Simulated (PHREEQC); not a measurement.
PHREEQC input (ion-association model, wateq4f.dat):

```
SOLUTION 1
  temp 25
  units mg/L
  pH 2.53
  pe 9.3
  Na 57.4
  K 14.1
  Ca 239
  Mg 69
  Cl 31 charge
  S(6) 1030 as SO4
  Zn 1.14
  B 0.334
  N(5) 2.63 as NO3
END
```

Output (species under 1e-12 mol/kgw left out):

```
Initial solution 1.

-----------------------------Solution composition------------------------------

	Elements           Molality       Moles

	B                 3.094e-05   3.094e-05
	Ca                5.972e-03   5.972e-03
	Cl                3.646e-03   3.646e-03  Charge balance
	K                 3.611e-04   3.611e-04
	Mg                2.842e-03   2.842e-03
	N(5)              4.248e-05   4.248e-05
	Na                2.500e-03   2.500e-03
	S(6)              1.074e-02   1.074e-02
	Zn                1.746e-05   1.746e-05

----------------------------Description of solution----------------------------

                                       pH  =   2.530
                                       pe  =   9.300
                        Activity of water  =   1.000
                 Ionic strength (mol/kgw)  =   3.199e-02
                       Mass of water (kg)  =   1.000e+00
                 Total alkalinity (eq/kg)  =  -4.640e-03
                       Temperature (°C)  =  25.00
                  Electrical balance (eq)  =  -3.908e-14
 Percent error, 100*(Cat-|An|)/(Cat+|An|)  =  -0.00
                               Iterations  =   7
                                  Total H  = 1.110172e+02
                                  Total O  = 5.554939e+01

----------------------------Distribution of species----------------------------

                                               Log       Log       Log    mole V
   Species          Molality    Activity  Molality  Activity     Gamma  cm³/mol

   H+              3.386e-03   2.951e-03    -2.470    -2.530    -0.060      0.00
   OH-             4.036e-12   3.391e-12   -11.394   -11.470    -0.076     (0)
   H2O             5.551e+01   9.995e-01     1.744    -0.000     0.000     18.07
B             3.094e-05
   H3BO3           3.094e-05   3.117e-05    -4.509    -4.506     0.003     (0)
   H2BO3-          7.299e-12   6.078e-12   -11.137   -11.216    -0.080     (0)
Ca            5.972e-03
   Ca+2            4.312e-03   2.280e-03    -2.365    -2.642    -0.277     (0)
   CaSO4           1.626e-03   1.638e-03    -2.789    -2.786     0.003     (0)
   CaHSO4+         3.347e-05   2.833e-05    -4.475    -4.548    -0.072     (0)
Cl            3.646e-03
   Cl-             3.646e-03   3.067e-03    -2.438    -2.513    -0.075     (0)
   ZnCl+           6.197e-08   5.228e-08    -7.208    -7.282    -0.074     (0)
   ZnCl2           1.666e-10   1.679e-10    -9.778    -9.775     0.003     (0)
K             3.611e-04
   K+              3.523e-04   2.963e-04    -3.453    -3.528    -0.075     (0)
   KSO4-           8.795e-06   7.499e-06    -5.056    -5.125    -0.069     (0)
Mg            2.842e-03
   Mg+2            1.959e-03   1.054e-03    -2.708    -2.977    -0.269     (0)
   MgSO4           8.831e-04   8.896e-04    -3.054    -3.051     0.003     (0)
   MgOH+           1.508e-12   1.296e-12   -11.822   -11.888    -0.066     (0)
N(5)          4.248e-05
   NO3-            4.248e-05   3.553e-05    -4.372    -4.449    -0.078     (0)
Na            2.500e-03
   Na+             2.456e-03   2.084e-03    -2.610    -2.681    -0.071     (0)
   NaSO4-          4.411e-05   3.761e-05    -4.355    -4.425    -0.069     (0)
S(6)          1.074e-02
   SO4-2           6.916e-03   3.602e-03    -2.160    -2.443    -0.283     (0)
   CaSO4           1.626e-03   1.638e-03    -2.789    -2.786     0.003     (0)
   HSO4-           1.220e-03   1.033e-03    -2.914    -2.986    -0.072     (0)
   MgSO4           8.831e-04   8.896e-04    -3.054    -3.051     0.003     (0)
   NaSO4-          4.411e-05   3.761e-05    -4.355    -4.425    -0.069     (0)
   CaHSO4+         3.347e-05   2.833e-05    -4.475    -4.548    -0.072     (0)
   KSO4-           8.795e-06   7.499e-06    -5.056    -5.125    -0.069     (0)
   ZnSO4           5.309e-06   5.348e-06    -5.275    -5.272     0.003     (0)
   Zn(SO4)2-2      3.052e-07   1.566e-07    -6.515    -6.805    -0.290     (0)
Zn            1.746e-05
   Zn+2            1.179e-05   6.334e-06    -4.929    -5.198    -0.270     (0)
   ZnSO4           5.309e-06   5.348e-06    -5.275    -5.272     0.003     (0)
   Zn(SO4)2-2      3.052e-07   1.566e-07    -6.515    -6.805    -0.290     (0)
   ZnCl+           6.197e-08   5.228e-08    -7.208    -7.282    -0.074     (0)
   ZnCl2           1.666e-10   1.679e-10    -9.778    -9.775     0.003     (0)
   ZnOH+           2.779e-12   2.352e-12   -11.556   -11.629    -0.072     (0)

------------------------------Saturation indices-------------------------------

  Phase               SI** log IAP   log K(298 K,   1 atm)

  Bianchite        -5.88     -7.64   -1.76  ZnSO4:6H2O
  Brucite         -14.76      2.08   16.84  Mg(OH)2
  Epsomite         -3.28     -5.42   -2.14  MgSO4:7H2O
  Goslarite        -5.68     -7.64   -1.96  ZnSO4:7H2O
  Gypsum           -0.51     -5.09   -4.58  CaSO4:2H2O
  H2(g)           -23.66    -26.81   -3.15  H2
  H2O(g)           -1.51     -0.00    1.51  H2O
  Halite           -6.78     -5.19    1.58  NaCl
  Mirabilite       -6.69     -7.81   -1.11  Na2SO4:10H2O
  O2(g)           -35.87    -38.76   -2.89  O2
  Portlandite     -20.38      2.42   22.80  Ca(OH)2
  Thenardite       -7.63     -7.81   -0.18  Na2SO4
  Zincite(c)      -11.28     -0.14   11.14  ZnO
  Zincosite       -10.65     -7.64    3.01  ZnSO4
  Zn(NO3)2:6H2O   -17.54    -14.10    3.44  Zn(NO3)2:6H2O
  Zn(OH)2-a       -12.59     -0.14   12.45  Zn(OH)2
  Zn(OH)2-b       -11.89     -0.14   11.75  Zn(OH)2
  Zn(OH)2-c       -12.34     -0.14   12.20  Zn(OH)2
  Zn(OH)2-e       -11.64     -0.14   11.50  Zn(OH)2
  Zn(OH)2-g       -11.85     -0.14   11.71  Zn(OH)2
  Zn2(OH)2SO4     -15.28     -7.78    7.50  Zn2(OH)2SO4
  Zn2(OH)3Cl      -20.52     -5.32   15.20  Zn2(OH)3Cl
  Zn3O(SO4)2      -34.44    -15.42   19.02  ZnO:2ZnSO4
  Zn4(OH)6SO4     -36.46     -8.06   28.40  Zn4(OH)6SO4
  Zn5(OH)8Cl2     -49.28    -10.78   38.50  Zn5(OH)8Cl2
  ZnCl2           -17.26    -10.23    7.03  ZnCl2
  ZnMetal         -49.56    -23.80   25.76  Zn
  ZnO(a)          -11.45     -0.14   11.31  ZnO
  ZnSO4:H2O        -7.07     -7.64   -0.57  ZnSO4:H2O

**For a gas, SI = log10(fugacity). Fugacity = pressure * phi / 1 atm.
  For ideal gases, phi = 1.
```

This is a speciation only: nothing precipitates in the calculation. Rows of some solids may be left out of the saturation table.
